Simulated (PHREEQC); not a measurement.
Na3PO4 is added in steps, without added water, to 1 kg of water holding 0.014 mol KOH and 0.0016 mol Na2SiO3, at 25 °C. Oxygen is held at 0.21 atm. CO2 from the air is kept out. The run lets Chalcedony precipitate or redissolve, and no other solid.

Base run: PHREEQC, ion-association model, phreeqc.dat. Each further column changes one thing. The table gives pH.

| Na3PO4 added (mol) | base | KOH left out | Na2SiO3 from 0.0016 to 0.00032 mol/kgw | KOH from 0.014 to 0.0154 mol/kgw | no solid may form |
|---|---|---|---|---|---|
| 0 | 12.12 | 11.18 | 12.10 | 12.16 | 12.12 |
| 0.002625 | 12.14 | (withheld) | 12.11 | 12.17 | 12.14 |
| 0.00525 | 12.15 | (withheld) | 12.12 | 12.18 | 12.15 |
| 0.007875 | 12.15 | 11.72 | 12.13 | 12.18 | 12.15 |
| 0.0105 | 12.16 | 11.77 | 12.14 | 12.19 | 12.16 |
| 0.01312 | 12.17 | 11.81 | 12.15 | 12.19 | 12.17 |
| 0.01575 | 12.17 | 11.84 | 12.15 | 12.20 | 12.17 |
| 0.01837 | 12.18 | (withheld) | 12.16 | 12.20 | 12.18 |
| 0.021 | 12.18 | 11.88 | 12.16 | 12.20 | 12.18 |

Q: Some entries are withheld; supply them.

A: 
- 0.002625, KOH left out: 11.50
- 0.00525, KOH left out: 11.64
- 0.01837, KOH left out: 11.86
